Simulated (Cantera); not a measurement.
Standard-state values (1 bar) from the NASA 1993 polynomials, evaluated with Cantera. Values are per mole of reaction as written; species without (g) are pure solids or liquids, kept so even where they would boil at 1 bar.

Q: Between 300 and 1900 K, where is each reaction favourable under standard conditions?
- 2 Li(g) + O(g) + H2O(g) ⇌ 2 LiOH

A: 
- 2 Li(g) + O(g) + H2O(g) ⇌ 2 LiOH: ΔG° is -1133 kJ at 300 K and -407 kJ at 1900 K; it stays negative (K > 1). ΔH° is -1164 kJ and ΔS° -398 J/K at 1900 K.
